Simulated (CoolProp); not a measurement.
The fluid at 210.84 K and 0.00469 MPa (gas) is heated at constant pressure to 399.5 K. The same conditions are run with several fluids, on thermodynamics alone (safety and materials aside).

Model: reference Helmholtz-energy equation of state of each fluid (isobutane: Bücker 2006; R1234ze(E): Thol 2016; C2F6 (R116): Lemmon 2006; hydrogen chloride: Thol 2018; R410A: Lemmon 2003), in CoolProp. Blends and air are pseudo-pure fits.

Question: Rank isobutane, R1234ze(E), C2F6 (R116), hydrogen chloride, R410A by heat (kJ/kg), highest first.

Answer: isobutane (321), R1234ze(E) (167), R410A (154), hydrogen chloride (151), C2F6 (R116) (146)

| fluid | final density (kg/m³) |
|---|---|
| isobutane | 0.0821 |
| R1234ze(E) | 0.161 |
| C2F6 (R116) | 0.195 |
| hydrogen chloride | 0.0515 |
| R410A | 0.103 |
